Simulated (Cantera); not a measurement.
Cantera with NASA thermochemical tables; ideal gases at 1 bar, condensed phases pure. Values are per mole of reaction as written; species without (g) are pure solids or liquids, kept so even where they would boil at 1 bar.

2 CrN + 3 O(g) ⇌ Cr₂O₃ + N₂(g), with ΔH° = -1648.1 kJ and ΔS° = -286.3 J/K at 300 K.

**Question.** How far is the shortcut ΔG° ≈ ΔH°(300 K) − T·ΔS°(300 K) from the full temperature-dependent value at 850, 875, 900, 925, 950, 975, 1000, 1025, 1050, 1075 K?

**Answer.** 
| T (K) | shortcut (kJ) | full (kJ) | difference (kJ) | difference in log10 K |
|---|---|---|---|---|
| 850 | -1404.7 | -1398.9 | -5.8 | 0.36 |
| 875 | -1397.5 | -1391.3 | -6.2 | 0.37 |
| 900 | -1390.4 | -1383.8 | -6.6 | 0.39 |
| 925 | -1383.2 | -1376.2 | -7.1 | 0.40 |
| 950 | -1376.1 | -1368.6 | -7.5 | 0.41 |
| 975 | -1368.9 | -1361.0 | -7.9 | 0.43 |
| 1000 | -1361.8 | -1353.4 | -8.4 | 0.44 |
| 1025 | -1354.6 | -1345.8 | -8.8 | 0.45 |
| 1050 | -1347.4 | -1338.2 | -9.3 | 0.46 |
| 1075 | -1340.3 | -1330.5 | -9.8 | 0.47 |
The shortcut ignores the heat-capacity change of the reaction.
